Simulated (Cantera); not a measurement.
Source: NASA polynomial tables (part measured, part estimated), evaluated in Cantera. Values are per mole of reaction as written; species without (g) are pure solids or liquids, kept so even where they would boil at 1 bar.

Mg(OH)2 ⇌ 2 OH(g) + Mg

```csv
T (K),ΔH° (kJ),ΔS° (J/K),ΔG° (kJ),log10 K,condensed phases
700,999.0,329.0,768.7,-57.36,"Mg(OH)2(s), Mg(s)"
725,(withheld),(withheld),(withheld),(withheld),"Mg(OH)2(s), Mg(s)"
750,998.0,327.6,752.3,-52.39,"Mg(OH)2(s), Mg(s)"
775,997.5,327.0,744.1,-50.15,"Mg(OH)2(s), Mg(s)"
800,997.0,326.3,735.9,-48.05,"Mg(OH)2(s), Mg(s)"
825,996.5,325.7,727.8,-46.08,"Mg(OH)2(s), Mg(s)"
850,996.0,325.1,719.6,-44.22,"Mg(OH)2(s), Mg(s)"
875,995.5,324.5,711.5,-42.48,"Mg(OH)2(s), Mg(s)"
900,995.0,323.9,703.4,-40.82,"Mg(OH)2(s), Mg(s)"
925,(withheld),(withheld),(withheld),(withheld),"Mg(OH)2(s), Mg(l)"
950,1002.4,332.0,687.0,-37.77,"Mg(OH)2(s), Mg(l)"
```

### Question
Complete the blanks.

### Answer

- 725, ΔH° (kJ): 998.5
- 725, ΔS° (J/K): 328.3
- 725, ΔG° (kJ): 760.5
- 725, log10 K: -54.79
- 925, ΔH° (kJ): 1002.9
- 925, ΔS° (J/K): 332.5
- 925, ΔG° (kJ): 695.3
- 925, log10 K: -39.26
